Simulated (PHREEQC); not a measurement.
Part of a PHREEQC output (ion-association model, phreeqc.dat) (species under 1e-09 mol/kgw left out):

```
Initial solution 1.

-----------------------------Solution composition------------------------------

	Elements           Molality       Moles

	Cl                1.032e-02   1.032e-02
	Na                1.560e-02   1.560e-02
	S(-2)             6.900e-03   6.900e-03
	Zn                8.100e-04   8.100e-04

----------------------------Description of solution----------------------------

                                       pH  =   9.372      Charge balance
                                       pe  =   4.000
    Specific Conductance (µS/cm,  20°C)  = 1556
                        Density (g/cm³)  =   0.99894
                               Volume (L)  =   1.00207
                        Activity of water  =   0.999
                 Ionic strength (mol/kgw)  =   1.560e-02
                       Mass of water (kg)  =   1.000e+00
                 Total alkalinity (eq/kg)  =   6.900e-03
                       Temperature (°C)  =  20.00
                  Electrical balance (eq)  =  -2.130e-16
 Percent error, 100*(Cat-|An|)/(Cat+|An|)  =  -0.00
                               Iterations  =  13
                                  Total H  = 1.110194e+02
                                  Total O  = 5.550624e+01

----------------------------Distribution of species----------------------------

                                               Log       Log       Log    mole V
   Species          Molality    Activity  Molality  Activity     Gamma  cm³/mol

   OH-             1.832e-05   1.613e-05    -4.737    -4.792    -0.055     -4.23
   H2O             5.551e+01   9.995e-01     1.744    -0.000     0.000     18.05
Cl            1.032e-02
   Cl-             1.032e-02   9.098e-03    -1.986    -2.041    -0.055     17.99
Na            1.560e-02
   Na+             1.560e-02   1.381e-02    -1.807    -1.860    -0.053     -1.63
S(-2)         6.900e-03
   HS-             5.202e-03   4.581e-03    -2.284    -2.339    -0.055     20.43
   Zn(HS)2         7.533e-04   7.561e-04    -3.123    -3.121     0.002     (0)
   Zn(HS)3-        5.666e-05   5.006e-05    -4.247    -4.301    -0.054     (0)
   H2S             1.981e-05   1.988e-05    -4.703    -4.702     0.002     37.14
   S-2             1.492e-06   9.206e-07    -5.826    -6.036    -0.210     (0)
Zn            8.100e-04
   Zn(HS)2         7.533e-04   7.561e-04    -3.123    -3.121     0.002     (0)
   Zn(HS)3-        5.666e-05   5.006e-05    -4.247    -4.301    -0.054     (0)

------------------------------Saturation indices-------------------------------

  Phase               SI** log IAP   log K(293 K,   1 atm)

  H2(g)           -26.78    -29.87   -3.09  H2
  H2O(g)           -1.63     -0.00    1.63  H2O
  H2S(g)           -3.71    -11.71   -8.00  H2S
  Halite           -5.47     -3.90    1.57  NaCl
  O2(g)           -31.42    -34.28   -2.85  O2
  Sphalerite        5.37     -6.35  -11.72  ZnS
  Sulfur           17.04     22.04    5.00  S
  Zn(OH)2(e)       -6.14      5.36   11.50  Zn(OH)2

**For a gas, SI = log10(fugacity). Fugacity = pressure * phi / 1 atm.
  For ideal gases, phi = 1.
```

**Question.** What share of the S does its main species hold, and what mean charge does dissolved S carry?

**Answer.** HS- holds 75 % of the S; over all its species the charge per S is -0.76.

No solid was allowed to form. The solution is supersaturated, for example in Sphalerite (slow to form), so a real one may precipitate; this is no full list. Rows of some solids may be left out of the saturation table. The pe isn't typed and stays at its default of 4, so the indices of metals, sulfur and redox gases mean little.
